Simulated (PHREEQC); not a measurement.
Part of a PHREEQC output (ion-association model, wateq4f.dat) (species under 1e-09 mol/kgw left out):

```
Initial solution 1.

-----------------------------Solution composition------------------------------

	Elements           Molality       Moles

	Ca                1.500e-01   1.500e-01
	Cl                3.000e-01   3.000e-01
	Fe(2)             2.100e-02   2.100e-02
	Na                1.600e-04   1.600e-04
	P                 1.600e-04   1.600e-04
	S(6)              2.100e-02   2.100e-02

----------------------------Description of solution----------------------------

                                       pH  =   5.218      Charge balance
                                       pe  =   4.000
                        Activity of water  =   0.992
                 Ionic strength (mol/kgw)  =   4.799e-01
                       Mass of water (kg)  =   1.000e+00
                 Total alkalinity (eq/kg)  =   1.522e-17
                       Temperature (°C)  =  25.00
                  Electrical balance (eq)  =   6.506e-14
 Percent error, 100*(Cat-|An|)/(Cat+|An|)  =   0.00
                               Iterations  =  11
                                  Total H  = 1.110128e+02
                                  Total O  = 5.559086e+01

----------------------------Distribution of species----------------------------

                                               Log       Log       Log    mole V
   Species          Molality    Activity  Molality  Activity     Gamma  cm³/mol

   H+              7.911e-06   6.058e-06    -5.102    -5.218    -0.116      0.00
   OH-             2.578e-09   1.639e-09    -8.589    -8.785    -0.197     (0)
   H2O             5.551e+01   9.919e-01     1.744    -0.004     0.000     18.07
Ca            1.500e-01
   Ca+2            1.386e-01   3.630e-02    -0.858    -1.440    -0.582     (0)
   CaSO4           1.135e-02   1.268e-02    -1.945    -1.897     0.048     (0)
   CaH2PO4+        3.325e-05   2.308e-05    -4.478    -4.637    -0.159     (0)
   CaHPO4          4.539e-06   5.069e-06    -5.343    -5.295     0.048     (0)
   CaHSO4+         6.144e-07   4.499e-07    -6.212    -6.347    -0.135     (0)
   CaPO4-          2.852e-09   1.980e-09    -8.545    -8.703    -0.159     (0)
   CaOH+           1.391e-09   9.863e-10    -8.857    -9.006    -0.149     (0)
Cl            3.000e-01
   Cl-             2.982e-01   1.928e-01    -0.525    -0.715    -0.189     (0)
   FeCl+           1.760e-03   1.203e-03    -2.754    -2.920    -0.165     (0)
Fe(2)         2.100e-02
   Fe+2            1.789e-02   4.521e-03    -1.747    -2.345    -0.597     (0)
   FeCl+           1.760e-03   1.203e-03    -2.754    -2.920    -0.165     (0)
   FeSO4           1.260e-03   1.407e-03    -2.900    -2.852     0.048     (0)
   FeH2PO4+        8.112e-05   5.631e-05    -4.091    -4.249    -0.159     (0)
   FeHPO4          4.105e-06   4.584e-06    -5.387    -5.339     0.048     (0)
   FeOH+           3.425e-07   2.341e-07    -6.465    -6.631    -0.165     (0)
   FeHSO4+         7.652e-08   5.604e-08    -7.116    -7.252    -0.135     (0)
Na            1.600e-04
   Na+             1.586e-04   1.125e-04    -3.800    -3.949    -0.149     (0)
   NaSO4-          1.422e-06   9.873e-07    -5.847    -6.006    -0.159     (0)
P             1.600e-04
   FeH2PO4+        8.112e-05   5.631e-05    -4.091    -4.249    -0.159     (0)
   H2PO4-          3.580e-05   2.485e-05    -4.446    -4.605    -0.159     (0)
   CaH2PO4+        3.325e-05   2.308e-05    -4.478    -4.637    -0.159     (0)
   CaHPO4          4.539e-06   5.069e-06    -5.343    -5.295     0.048     (0)
   FeHPO4          4.105e-06   4.584e-06    -5.387    -5.339     0.048     (0)
   HPO4-2          1.167e-06   2.547e-07    -5.933    -6.594    -0.661     (0)
   H3PO4           1.985e-08   2.217e-08    -7.702    -7.654     0.048     (0)
   CaPO4-          2.852e-09   1.980e-09    -8.545    -8.703    -0.159     (0)
S(6)          2.100e-02
   CaSO4           1.135e-02   1.268e-02    -1.945    -1.897     0.048     (0)
   SO4-2           8.384e-03   1.751e-03    -2.077    -2.757    -0.680     (0)
   FeSO4           1.260e-03   1.407e-03    -2.900    -2.852     0.048     (0)
   HSO4-           1.541e-06   1.031e-06    -5.812    -5.987    -0.175     (0)
   NaSO4-          1.422e-06   9.873e-07    -5.847    -6.006    -0.159     (0)
   CaHSO4+         6.144e-07   4.499e-07    -6.212    -6.347    -0.135     (0)
   FeHSO4+         7.652e-08   5.604e-08    -7.116    -7.252    -0.135     (0)

------------------------------Saturation indices-------------------------------

  Phase               SI** log IAP   log K(298 K,   1 atm)

  Gypsum            0.38     -4.20   -4.58  CaSO4:2H2O
  H2(g)           -18.44    -21.59   -3.15  H2
  H2O(g)           -1.51     -0.00    1.51  H2O
  Halite           -6.25     -4.66    1.58  NaCl
  Hydroxyapatite   -2.69     -6.12   -3.42  Ca5(PO4)3OH
  Melanterite      -2.92     -5.13   -2.21  FeSO4:7H2O
  Mirabilite       -9.58    -10.69   -1.11  Na2SO4:10H2O
  O2(g)           -46.32    -49.22   -2.89  O2
  Portlandite     -13.81      8.99   22.80  Ca(OH)2
  Thenardite      -10.48    -10.65   -0.18  Na2SO4
  Vivianite         1.49    -34.51  -36.00  Fe3(PO4)2:8H2O

**For a gas, SI = log10(fugacity). Fugacity = pressure * phi / 1 atm.
  For ideal gases, phi = 1.
```

Question: What share of the Fe does its main species hold, and what mean charge does dissolved Fe carry?

Answer: Fe+2 holds 85 % of the Fe; over all its species the charge per Fe is 1.79.

This is a speciation only: nothing precipitates in the calculation. Saturation is exceeded, for instance for Vivianite, Gypsum; the values hold only as long as no solid forms. Species that the database lacks are ignored. H3PO4, which wateq4f.dat lacks, is added to it with the constant of phreeqc.dat. Rows of some solids may be left out of the saturation table. The pe isn't typed and stays at its default of 4, so the indices of metals, sulfur and redox gases mean little.
